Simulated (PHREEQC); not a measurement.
Part of a PHREEQC output (ion-association model, phreeqc.dat) (species under 1e-09 mol/kgw left out):

```
Initial solution 1.

-----------------------------Solution composition------------------------------

	Elements           Molality       Moles

	F                 2.030e-01   2.030e-01
	K                 1.300e-02   1.300e-02
	P                 1.200e-01   1.200e-01
	Si                3.200e-05   3.200e-05

----------------------------Description of solution----------------------------

                                       pH  =   1.615      Charge balance
                                       pe  =   4.000
    Specific Conductance (µS/cm,  25°C)  = 10647
                        Density (g/cm³)  =   1.00547
                               Volume (L)  =   1.01079
                        Activity of water  =   0.994
                 Ionic strength (mol/kgw)  =   4.118e-02
                       Mass of water (kg)  =   1.000e+00
                 Total alkalinity (eq/kg)  =  -3.100e-01
                       Temperature (°C)  =  25.00
                  Electrical balance (eq)  =  -7.752e-14
 Percent error, 100*(Cat-|An|)/(Cat+|An|)  =  -0.00
                               Iterations  =  21
                                  Total H  = 1.115623e+02
                                  Total O  = 5.598622e+01

----------------------------Distribution of species----------------------------

                                               Log       Log       Log    mole V
   Species          Molality    Activity  Molality  Activity     Gamma  cm³/mol

   H+              2.815e-02   2.425e-02    -1.551    -1.615    -0.065      0.00
   H2O             5.551e+01   9.939e-01     1.744    -0.003     0.000     18.07
F             2.030e-01
   HF              1.874e-01   1.892e-01    -0.727    -0.723     0.004     12.50
   F-              6.311e-03   5.202e-03    -2.200    -2.284    -0.084     -1.15
   HF2-            4.537e-03   3.776e-03    -2.343    -2.423    -0.080     22.22
   SiF6-2          3.200e-05   1.565e-05    -4.495    -4.805    -0.311     43.22
K             1.300e-02
   K+              1.300e-02   1.073e-02    -1.886    -1.969    -0.083      9.15
   KHPO4-          1.620e-09   1.359e-09    -8.791    -8.867    -0.076     38.32
P             1.200e-01
   H3PO4           8.976e-02   9.062e-02    -1.047    -1.043     0.004     47.41
   H2PO4-          3.024e-02   2.538e-02    -1.519    -1.596    -0.076     33.42
   HPO4-2          1.328e-07   6.496e-08    -6.877    -7.187    -0.311      7.36
   KHPO4-          1.620e-09   1.359e-09    -8.791    -8.867    -0.076     38.32
Si            3.200e-05
   SiF6-2          3.200e-05   1.565e-05    -4.495    -4.805    -0.311     43.22

------------------------------Saturation indices-------------------------------

  Phase               SI** log IAP   log K(298 K,   1 atm)

  Chalcedony      -11.28    -14.83   -3.55  SiO2
  H2(g)           -11.28    -14.38   -3.10  H2
  H2O(g)           -1.51     -0.00    1.50  H2O
  O2(g)           -60.73    -63.62   -2.89  O2
  Quartz          -10.85    -14.83   -3.98  SiO2
  SiO2(a)         -12.11    -14.83   -2.71  SiO2

**For a gas, SI = log10(fugacity). Fugacity = pressure * phi / 1 atm.
  For ideal gases, phi = 1.
```

Problem. What share of the P does its main species hold, and what mean charge does dissolved P carry?

Solution. H3PO4 holds 75 % of the P; over all its species the charge per P is -0.25.

Precipitation was switched off in this run. Species that the database lacks are ignored. SiF6-2 is the database's only silicon fluoride. Rows of some solids may be left out of the saturation table. The pe isn't typed and stays at its default of 4, so the indices of metals, sulfur and redox gases mean little. The printed conductance leaves out ions that have no diffusion coefficient in the database.
